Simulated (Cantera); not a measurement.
## Ignition delay

Mixture: 7.13 % C2H4, 19.5 % O2, 73.4 % N2, at 120000 Pa, adiabatic and at constant volume. Ignition delay is the time to a rise of 400 K.

Cantera simulation using GRI-Mech 3.0 (53 species, 325 reactions); the numbers are that mechanism's predictions, not measurements. GRI-Mech 3.0 was tuned for natural gas; its chemistry of ethylene as a main component is partial and can be far from experiment. Where the delays flatten at high temperature, the 400 K rule measures the pace of heat release, not the induction time.

| T0 (K) | delay (ms) |
|---|---|
| 1225 | 0.262 |
| 1325 | 0.0716 |
| 1425 | 0.0363 |
| 1525 | 0.0225 |
| 1625 | 0.0154 |
| 1725 | 0.0113 |
| 1825 | 0.00856 |
| 1925 | 0.00669 |
| 2025 | 0.00533 |
| 2125 | 0.00431 |

```yaml
apparent activation energy between 1925 and 2125 K: 74 kJ/mol
```
